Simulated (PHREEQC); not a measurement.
# Acid mine or pickling water: speciation

Model water analysis in mg/L, 10 °C, pH 2.47, pe 9.1: Na 1920; K 251; Ca 162; Mg 240; Cl 1130; S(6) as SO4 4280; Sr 263; Mn(2) 190; Cu(2) 1.01; Zn 7.5; N(5) as NO3 0.971.

Cl is adjusted to close the charge balance.
Valence states are taken as typed.

Equilibrium calculation in PHREEQC: ion-association model, phreeqc.dat.

Each row changes one thing in this solution. This is a speciation only: nothing precipitates in the calculation.

```tsv
case	ionic strength (mol/kgw)	Na+ (mol/kgw)	SO4-2 (mol/kgw)	Mg+2 (mol/kgw)	K+ (mol/kgw)	NaSO4- (mol/kgw)	SI of Gypsum (CaSO4:2H2O)	SI of Celestite (SrSO4)
as made	0.162	0.0806	0.0307	0.00642	0.00616	0.00363	-0.45	+1.41
all concentrations times 4 at the same typed pH	0.591	0.314	0.106	0.0220	0.0240	0.0316	+0.29	+2.16
Mg from 240 to 480 mg/L	0.183	0.0810	0.0288	0.0135	0.00619	0.00328	-0.49	+1.38
Mn(2) from 190 to 570 mg/L	0.177	0.0809	0.0297	0.00662	0.00618	0.00341	-0.47	+1.39
```

Complexes and solids missing from the database can't appear. Some of these states are supersaturated (in Celestite, Gypsum, for instance). Away from 25 °C the constants follow the database's enthalpies or fits; those with neither stay at their 25 °C values.
